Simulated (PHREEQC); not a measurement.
Predominance of Fe at 10 °C: total Fe 2e-05 mol/kgw, in an inert sodium salt; pH is set by adding NaOH or an inert acid, and the ionic strength runs from 0.010 to 0.13 mol/kgw over the map. No CO2 enters from the air. The second axis is pe, inside the stability field of water, with full redox equilibrium. Solids allowed: Goethite, Magnetite. Others were left out.  Each point names the form that holds most of the Fe.

All values are PHREEQC results (ion-association model, wateq4f.dat), not measurements.

Q: At pe = -4, how does the predominant form change with pH (grid from 5 to 13, step 1)?

A: Fe+2 at pH 5 to 6; Magnetite (solid) at pH 7 to 10; Goethite (solid) at pH 11 to 13.

Q: At pe = 10, how does the predominant form change with pH (grid from 1 to 11, step 1)?

A: Fe+2 at pH 1 to 2; Goethite (solid) at pH 3 to 11.

Phases and species missing from the database can't appear, and slow reactions may keep a real system off this map. Constants without temperature data keep their 25 °C values here. Solid Fe(OH)2 and iron metal are not in the database.
